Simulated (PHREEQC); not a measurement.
PHREEQC input (ion-association model, phreeqc.dat):

```
SOLUTION 1
  temp 85
  units mol/kgw
  pH 7 charge
  Cl 0.0003
  Pb 0.00015
  N(5) 0.00033
END
```

Output:

```
Initial solution 1.

-----------------------------Solution composition------------------------------

	Elements           Molality       Moles

	Cl                3.000e-04   3.000e-04
	N(5)              3.300e-04   3.300e-04
	Pb                1.500e-04   1.500e-04

----------------------------Description of solution----------------------------

                                       pH  =   3.496      Charge balance
                                       pe  =   4.000
    Specific Conductance (µS/cm,  85°C)  = 472
                        Density (g/cm³)  =   0.96866
                               Volume (L)  =   1.03242
                        Activity of water  =   1.000
                 Ionic strength (mol/kgw)  =   7.686e-04
                       Mass of water (kg)  =   1.000e+00
                 Total alkalinity (eq/kg)  =  -3.300e-04
                       Temperature (°C)  =  85.00
                  Electrical balance (eq)  =   2.043e-12
 Percent error, 100*(Cat-|An|)/(Cat+|An|)  =   0.00
                               Iterations  =   7
                                  Total H  = 1.110128e+02
                                  Total O  = 5.550721e+01

----------------------------Distribution of species----------------------------

                                               Log       Log       Log    mole V
   Species          Molality    Activity  Molality  Activity     Gamma  cm³/mol

   H+              3.300e-04   3.190e-04    -3.481    -3.496    -0.015      0.00
   OH-             1.040e-09   1.004e-09    -8.983    -8.998    -0.016     -4.92
   H2O             5.551e+01   1.000e+00     1.744    -0.000     0.000     18.60
Cl            3.000e-04
   Cl-             2.949e-04   2.846e-04    -3.530    -3.546    -0.015     17.10
   PbCl+           5.070e-06   4.893e-06    -5.295    -5.310    -0.015      9.01
   PbCl2           8.679e-10   8.680e-10    -9.062    -9.061     0.000     37.62
   PbCl3-          2.767e-13   2.671e-13   -12.558   -12.573    -0.015     69.05
   PbCl4-2         6.162e-17   5.344e-17   -16.210   -16.272    -0.062    103.95
H(0)          8.759e-19
   H2              4.380e-19   4.380e-19   -18.359   -18.358     0.000     28.57
N(5)          3.300e-04
   NO3-            3.294e-04   3.178e-04    -3.482    -3.498    -0.016     32.18
   PbNO3+          6.096e-07   5.883e-07    -6.215    -6.230    -0.015     (0)
O(0)          5.721e-40
   O2              2.861e-40   2.861e-40   -39.544   -39.543     0.000     33.36
Pb            1.500e-04
   Pb+2            1.443e-04   1.252e-04    -3.841    -3.903    -0.062    -17.04
   PbCl+           5.070e-06   4.893e-06    -5.295    -5.310    -0.015      9.01
   PbNO3+          6.096e-07   5.883e-07    -6.215    -6.230    -0.015     (0)
   PbOH+           7.928e-09   7.651e-09    -8.101    -8.116    -0.015     (0)
   PbCl2           8.679e-10   8.680e-10    -9.062    -9.061     0.000     37.62
   Pb2OH+3         2.953e-11   2.144e-11   -10.530   -10.669    -0.139     (0)
   PbCl3-          2.767e-13   2.671e-13   -12.558   -12.573    -0.015     69.05
   Pb(OH)2         9.330e-15   9.331e-15   -14.030   -14.030     0.000     (0)
   PbCl4-2         6.162e-17   5.344e-17   -16.210   -16.272    -0.062    103.95
   Pb3(OH)4+2      5.167e-19   4.481e-19   -18.287   -18.349    -0.062     (0)
   Pb(OH)3-        3.481e-22   3.359e-22   -21.458   -21.474    -0.015     (0)
   Pb(OH)4-2       2.781e-30   2.412e-30   -29.556   -29.618    -0.062     (0)

------------------------------Saturation indices-------------------------------

  Phase               SI** log IAP   log K(358 K,   1 atm)

  H2(g)           -15.24    -18.36   -3.12  H2
  H2O(g)           -0.25     -0.00    0.25  H2O
  O2(g)           -36.43    -39.54   -3.11  O2
  Pb(OH)2          -3.34      3.09    6.43  Pb(OH)2

**For a gas, SI = log10(fugacity). Fugacity = pressure * phi / 1 atm.
  For ideal gases, phi = 1.
```

No solid was allowed to form. Species that the database lacks are ignored. Away from 25 °C the constants follow the database's enthalpies or fits; those with neither stay at their 25 °C values. Rows of some solids may be left out of the saturation table. The pe isn't typed and stays at its default of 4, so the indices of metals, sulfur and redox gases mean little. Solids whose constants lack an enthalpy keep their 25 °C log K in the table.
